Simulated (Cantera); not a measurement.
Charge: 1 mol CuO, a varied amount of HF, 14 mol O₂, at 13.3 mbar.

Equilibrium computed with Cantera from the NASA thermochemical tables; the gas is ideal and each condensed phase is pure. Candidate condensed phases: Cu, CuF₂, CuO, Cu(OH)₂, Cu₂O, H₂O; 27 gas species. Equilibrium is a limit: real reactors are often held back by kinetics, nucleation or transport.

Question: What condenses at these points (T in K, n(HF) in mol): (1900, 32); (900, 30); (1700, 15); (1200, 23); (800, 13); (1100, 18)?

Answer: 
```tsv
T (K)	n(HF) in mol	condensed phases	Cu condensed (%)
1900	32	gas only	0.0
900	30	CuF₂ + CuO	99.9
1700	15	gas only	0.0
1200	23	Cu₂O	91.2
800	13	CuF₂ + CuO	100.0
1100	18	CuO	97.9
```
